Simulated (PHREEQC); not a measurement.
Part of a PHREEQC output (ion-association model, wateq4f.dat) (species under 1e-09 mol/kgw left out):

```
Initial solution 1.

-----------------------------Solution composition------------------------------

	Elements           Molality       Moles

	C(4)              5.100e-05   5.100e-05
	Cl                1.800e-04   1.800e-04
	F                 2.000e-02   2.000e-02
	K                 1.800e-04   1.800e-04
	Na                1.020e-04   1.020e-04

----------------------------Description of solution----------------------------

                                       pH  =   2.491      Charge balance
                                       pe  =   4.000
                        Activity of water  =   1.000
                 Ionic strength (mol/kgw)  =   3.710e-03
                       Mass of water (kg)  =   1.000e+00
                 Total alkalinity (eq/kg)  =  -1.990e-02
                       Total CO2 (mol/kg)  =   5.100e-05
                       Temperature (°C)  =  25.00
                  Electrical balance (eq)  =  -3.530e-15
 Percent error, 100*(Cat-|An|)/(Cat+|An|)  =  -0.00
                               Iterations  =   8
                                  Total H  = 1.110323e+02
                                  Total O  = 5.550632e+01

----------------------------Distribution of species----------------------------

                                               Log       Log       Log    mole V
   Species          Molality    Activity  Molality  Activity     Gamma  cm³/mol

   H+              3.428e-03   3.227e-03    -2.465    -2.491    -0.026      0.00
   H2O             5.551e+01   9.996e-01     1.744    -0.000     0.000     18.07
C(4)          5.100e-05
   CO2             5.099e-05   5.104e-05    -4.292    -4.292     0.000     (0)
   HCO3-           7.501e-09   7.032e-09    -8.125    -8.153    -0.028     (0)
Cl            1.800e-04
   Cl-             1.800e-04   1.684e-04    -3.745    -3.774    -0.029     (0)
F             2.000e-02
   HF              1.509e-02   1.510e-02    -1.821    -1.821     0.000     (0)
   F-              3.337e-03   3.121e-03    -2.477    -2.506    -0.029     (0)
   H2F2            5.938e-04   5.943e-04    -3.226    -3.226     0.000     (0)
   HF2-            1.933e-04   1.808e-04    -3.714    -3.743    -0.029     (0)
   NaF             1.711e-07   1.713e-07    -6.767    -6.766     0.000     (0)
K             1.800e-04
   K+              1.800e-04   1.684e-04    -3.745    -3.774    -0.029     (0)
Na            1.020e-04
   Na+             1.018e-04   9.536e-05    -3.992    -4.021    -0.028     (0)
   NaF             1.711e-07   1.713e-07    -6.767    -6.766     0.000     (0)

------------------------------Saturation indices-------------------------------

  Phase               SI** log IAP   log K(298 K,   1 atm)

  CO2(g)           -2.82     -4.29   -1.47  CO2
  H2(g)           -12.98    -16.13   -3.15  H2
  H2O(g)           -1.51     -0.00    1.51  H2O
  Halite           -9.38     -7.79    1.58  NaCl
  Nahcolite       -11.63    -12.17   -0.55  NaHCO3
  Natron          -22.72    -24.03   -1.31  Na2CO3:10H2O
  O2(g)           -57.22    -60.12   -2.89  O2
  Thermonatrite   -24.16    -24.03    0.12  Na2CO3:H2O
  Trona           -35.41    -36.21   -0.80  NaHCO3:Na2CO3:2H2O

**For a gas, SI = log10(fugacity). Fugacity = pressure * phi / 1 atm.
  For ideal gases, phi = 1.
```

Question: What share of the F does its main species hold, and what mean charge does dissolved F carry?

Answer: HF holds 75 % of the F; over all its species the charge per F is -0.18.

Precipitation was switched off in this run. wateq4f.dat counts part of the HF as a dimer, H2F2, which phreeqc.dat doesn't know; its constant is uncertain. Rows of some solids may be left out of the saturation table. The pe isn't typed and stays at its default of 4, so the indices of metals, sulfur and redox gases mean little.
